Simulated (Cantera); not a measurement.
## Stirred combustor or abatement burner

A perfectly stirred reactor is fed with C₂H₆ : O₂ : N₂ = 1 : 3.8 : 14.3 (molar parts), equivalence ratio 0.92, at 1000000 Pa; it is adiabatic with a 725 K inlet, and is followed from long to short residence time, starting on the burning branch (τ in s: 0.13, 0.063, 0.031, 0.015, 0.0075, 0.0037, 0.0018, 0.00088, 0.00043, 0.00021, 0.0001, 5.1e-05, 2.5e-05).

Detailed kinetics in Cantera: GRI-Mech 3.0 (53 species, 325 reactions).

```tsv
τ (s)	T (K)	x C₂H₆	x O₂	x H	x C₂H₂	x HCO	x HCN	x NO
0.13	2479	1.21e-8	0.0159	0.000328	5.11e-8	5.26e-9	4.72e-8	0.00558
0.063	2479	2.50e-8	0.0160	0.000330	1.05e-7	6.91e-9	9.27e-8	0.00535
0.031	2479	5.05e-8	0.0163	0.000334	2.09e-7	1.02e-8	1.73e-7	0.00495
0.015	2479	1.04e-7	0.0166	0.000342	4.21e-7	1.72e-8	3.05e-7	0.00431
0.0075	2479	2.05e-7	0.0171	0.000357	8.11e-7	3.08e-8	4.84e-7	0.00350
0.0037	2476	4.11e-7	0.0177	0.000385	1.55e-6	5.86e-8	7.06e-7	0.00261
0.0018	2470	8.35e-7	0.0185	0.000440	2.94e-6	1.16e-7	9.50e-7	0.00181
0.00088	2458	1.69e-6	0.0196	0.000541	5.31e-6	2.31e-7	1.19e-6	0.00121
0.00043	2436	3.39e-6	0.0209	0.000723	9.04e-6	4.62e-7	1.42e-6	0.000813
0.00021	2404	6.75e-6	0.0227	0.00103	1.43e-5	9.25e-7	1.64e-6	0.000547
0.00010	2361	1.36e-5	0.0251	0.00153	2.15e-5	1.92e-6	1.91e-6	0.000364
5.1e-5	2311	2.58e-5	0.0278	0.00214	3.02e-5	3.75e-6	2.28e-6	0.000250
2.5e-5	2248	5.21e-5	0.0316	0.00289	4.38e-5	7.72e-6	2.91e-6	0.000165
```
x: mole fraction; the columns are a selection and need not sum to one.
